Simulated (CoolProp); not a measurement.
R1123 at 275.13 K and 0.346 MPa is compressed adiabatically to 2.41 MPa with isentropic efficiency 0.85. Each further row changes one setting.

Values from CoolProp's reference Helmholtz-energy equation of state, Akasaka 2020.

```json
[
 {"case": "as stated", "work (kJ/kg)": "?", "final temperature (K)": "?", "final density (kg/m³)": "?"},
 {"case": "efficiency 1", "work (kJ/kg)": "?", "final temperature (K)": "?", "final density (kg/m³)": "?"},
 {"case": "efficiency 0.65", "work (kJ/kg)": "?", "final temperature (K)": "?", "final density (kg/m³)": "70.0"}
]
```

Task: Complete the blanks.

Result: 
- as stated, work (kJ/kg): 65.6
- as stated, final temperature (K): 366.0
- as stated, final density (kg/m³): 75.7
- efficiency 1, work (kJ/kg): 55.8
- efficiency 1, final temperature (K): 357.0
- efficiency 1, final density (kg/m³): 79.1
- efficiency 0.65, work (kJ/kg): 85.8
- efficiency 0.65, final temperature (K): 384.7
